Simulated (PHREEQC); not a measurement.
**Reverse-osmosis reject**

A made-up water analysis in mmol/kgw, 15 °C, pH 6.2: Na 162; K 23.5; Ca 0.24; Mg 4.54; Cl 195; S(6) 3.18; Alkalinity (meq/kgw) 0.00528; Li 0.0228; Br 0.0462; Ba 0.02.

Cl is adjusted to close the charge balance.
Valence states are taken as typed.

Computed with PHREEQC (Pitzer model, pitzer.dat).

Precipitation was switched off in this run.

Question: What activity of water, density, osmotic coefficient does the model give?

Answer: activity of water 0.994; density 1.008 g/cm³; osmotic coefficient 0.916.

Question: In which forms is C present?

Answer: CO2 56 %, HCO3- 44 % of the C.

Saturation is exceeded, for instance for Barite; the values hold only as long as no solid forms.
